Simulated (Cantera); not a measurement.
Mixture: C2H4 : O2 : N2 = 1 : 2.14 : 8.06 (molar parts), equivalence ratio 1.4, at 34.0 bar, adiabatic and at constant volume. Ignition delay is the time to a rise of 400 K.

Detailed kinetics in Cantera: GRI-Mech 3.0 (53 species, 325 reactions). GRI-Mech 3.0 was tuned for natural gas; its chemistry of ethylene as a main component is partial and can be far from experiment. The pressure lies above the range GRI-Mech 3.0 was tuned for (to about 10 atm). Where the delays flatten at high temperature, the 400 K rule measures the pace of heat release, not the induction time.

### Question
Predict: delay at 1300 K; delay at 1450 K; delay at 1600 K; delay at 1750 K; delay at 1900 K; apparent activation energy between 1825 and 1975 K.

### Answer
| Quantity | Value |
|---|---|
| delay at 1300 K | 0.123 ms |
| delay at 1450 K | 8.61 µs |
| delay at 1600 K | 1.40 µs |
| delay at 1750 K | 0.563 µs |
| delay at 1900 K | 0.322 µs |
| apparent activation energy between 1825 and 1975 K | 94 kJ/mol |
